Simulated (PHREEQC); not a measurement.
Part of a PHREEQC output (ion-association model, wateq4f.dat) (species under 1e-09 mol/kgw left out):

```
Initial solution 1.

-----------------------------Solution composition------------------------------

	Elements           Molality       Moles

	Al                7.709e-03   7.709e-03
	Ca                1.365e-03   1.365e-03
	Cl                4.964e-03   4.964e-03
	K                 3.018e-03   3.018e-03
	Mg                1.172e-02   1.172e-02
	Na                5.002e-02   5.002e-02
	O(0)              5.200e-04   5.200e-04
	S(6)              4.768e-02   4.768e-02
	Sr                8.354e-05   8.354e-05

----------------------------Description of solution----------------------------

                                       pH  =   2.920
                                       pe  =  12.600
                        Activity of water  =   0.998
                 Ionic strength (mol/kgw)  =   1.078e-01
                       Mass of water (kg)  =   1.000e+00
                 Total alkalinity (eq/kg)  =  -3.032e-03
                       Temperature (°C)  =  25.00
                  Electrical balance (eq)  =   5.224e-03
 Percent error, 100*(Cat-|An|)/(Cat+|An|)  =   3.71
                               Iterations  =   7
                                  Total H  = 1.110155e+02
                                  Total O  = 5.569745e+01

---------------------------------Redox couples---------------------------------

	Redox couple             pe  Eh (volts)

	O(-2)/O(0)          17.7068      1.0475

----------------------------Distribution of species----------------------------

                                               Log       Log       Log    mole V
   Species          Molality    Activity  Molality  Activity     Gamma  cm³/mol

   H+              1.462e-03   1.202e-03    -2.835    -2.920    -0.085      0.00
   H2O             5.551e+01   9.981e-01     1.744    -0.001     0.000     18.07
Al            7.709e-03
   AlSO4+          5.262e-03   4.059e-03    -2.279    -2.392    -0.113     (0)
   Al(SO4)2-       1.720e-03   1.327e-03    -2.764    -2.877    -0.113     (0)
   Al+3            7.226e-04   1.242e-04    -3.141    -3.906    -0.765     (0)
   AlOH+2          2.714e-06   1.024e-06    -5.566    -5.990    -0.423     (0)
   AlHSO4+2        1.187e-06   4.327e-07    -5.925    -6.364    -0.438     (0)
   Al(OH)2+        8.502e-09   6.663e-09    -8.070    -8.176    -0.106     (0)
Ca            1.365e-03
   Ca+2            7.682e-04   2.938e-04    -3.115    -3.532    -0.417     (0)
   CaSO4           5.911e-04   6.059e-04    -3.228    -3.218     0.011     (0)
   CaHSO4+         5.493e-06   4.268e-06    -5.260    -5.370    -0.110     (0)
Cl            4.964e-03
   Cl-             4.964e-03   3.766e-03    -2.304    -2.424    -0.120     (0)
K             3.018e-03
   K+              2.820e-03   2.139e-03    -2.550    -2.670    -0.120     (0)
   KSO4-           1.982e-04   1.554e-04    -3.703    -3.809    -0.106     (0)
Mg            1.172e-02
   Mg+2            6.032e-03   2.407e-03    -2.220    -2.618    -0.399     (0)
   MgSO4           5.690e-03   5.834e-03    -2.245    -2.234     0.011     (0)
Na            5.002e-02
   Na+             4.757e-02   3.702e-02    -1.323    -1.432    -0.109     (0)
   NaSO4-          2.447e-03   1.918e-03    -2.611    -2.717    -0.106     (0)
O(0)          5.200e-04
   O2              2.600e-04   2.665e-04    -3.585    -3.574     0.011     (0)
S(6)          4.768e-02
   SO4-2           2.844e-02   1.034e-02    -1.546    -1.986    -0.440     (0)
   MgSO4           5.690e-03   5.834e-03    -2.245    -2.234     0.011     (0)
   AlSO4+          5.262e-03   4.059e-03    -2.279    -2.392    -0.113     (0)
   NaSO4-          2.447e-03   1.918e-03    -2.611    -2.717    -0.106     (0)
   Al(SO4)2-       1.720e-03   1.327e-03    -2.764    -2.877    -0.113     (0)
   HSO4-           1.566e-03   1.208e-03    -2.805    -2.918    -0.113     (0)
   CaSO4           5.911e-04   6.059e-04    -3.228    -3.218     0.011     (0)
   KSO4-           1.982e-04   1.554e-04    -3.703    -3.809    -0.106     (0)
   SrSO4           3.600e-05   3.690e-05    -4.444    -4.433     0.011     (0)
   CaHSO4+         5.493e-06   4.268e-06    -5.260    -5.370    -0.110     (0)
   AlHSO4+2        1.187e-06   4.327e-07    -5.925    -6.364    -0.438     (0)
Sr            8.354e-05
   Sr+2            4.754e-05   1.831e-05    -4.323    -4.737    -0.414     (0)
   SrSO4           3.600e-05   3.690e-05    -4.444    -4.433     0.011     (0)

------------------------------Saturation indices-------------------------------

  Phase               SI** log IAP   log K(298 K,   1 atm)

  Al(OH)3(a)       -5.95      4.85   10.80  Al(OH)3
  AlumK            -5.39    -10.56   -5.17  KAl(SO4)2:12H2O
  Alunite           0.56     -0.84   -1.40  KAl3(SO4)2(OH)6
  Basaluminite    -11.12     11.58   22.70  Al4(OH)10SO4
  Boehmite         -3.73      4.85    8.58  AlOOH
  Brucite         -13.62      3.22   16.84  Mg(OH)2
  Celestite        -0.09     -6.72   -6.63  SrSO4
  Diaspore         -2.03      4.85    6.88  AlOOH
  Epsomite         -2.47     -4.61   -2.14  MgSO4:7H2O
  Gibbsite         -3.26      4.85    8.11  Al(OH)3
  Gypsum           -0.94     -5.52   -4.58  CaSO4:2H2O
  H2(g)           -31.04    -34.19   -3.15  H2
  H2O(g)           -1.51     -0.00    1.51  H2O
  Halite           -5.44     -3.86    1.58  NaCl
  Jurbanite         0.26     -2.97   -3.23  AlOHSO4
  Mirabilite       -3.74     -4.86   -1.11  Na2SO4:10H2O
  O2(g)            -0.68     -3.57   -2.89  O2
  Portlandite     -20.49      2.31   22.80  Ca(OH)2
  Thenardite       -4.67     -4.85   -0.18  Na2SO4

**For a gas, SI = log10(fugacity). Fugacity = pressure * phi / 1 atm.
  For ideal gases, phi = 1.
```

Question: What share of the Ca does its main species hold, and what mean charge does dissolved Ca carry?

Answer: Ca+2 holds 56 % of the Ca; over all its species the charge per Ca is 1.13.

This is a speciation only: nothing precipitates in the calculation. Rows of some solids may be left out of the saturation table.
